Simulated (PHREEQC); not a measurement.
Model water analysis in mg/kgw, 60 °C, pH 2.72, pe 8.3:

```json
[
 {"constituent": "Na", "mg/kgw": "664"},
 {"constituent": "K", "mg/kgw": "3.9"},
 {"constituent": "Ca", "mg/kgw": "199"},
 {"constituent": "Mg", "mg/kgw": "136"},
 {"constituent": "Cl", "mg/kgw": "628"},
 {"constituent": "S(6) as SO4", "mg/kgw": "2000"},
 {"constituent": "Al", "mg/kgw": "61.8"},
 {"constituent": "B", "mg/kgw": "0.124"},
 {"constituent": "Ba", "mg/kgw": "2.75"},
 {"constituent": "Mn(2)", "mg/kgw": "1.6"}
]
```

Valence states are taken as typed.

The numbers come from PHREEQC with the ion-association model, phreeqc.dat.

This is a speciation only: nothing precipitates in the calculation.

Problem. Predict the ionic strength, charge-balance error, density.

Solution. ionic strength 0.0627 mol/kgw; charge-balance error 2.8 %; density 0.986 g/cm³.

Problem. In which forms is K present?

Solution. K+ 95 %, KSO4- 5.1 % of the K.

Saturation is exceeded, for instance for Barite; the values hold only as long as no solid forms. Constants without temperature data keep their 25 °C values here.
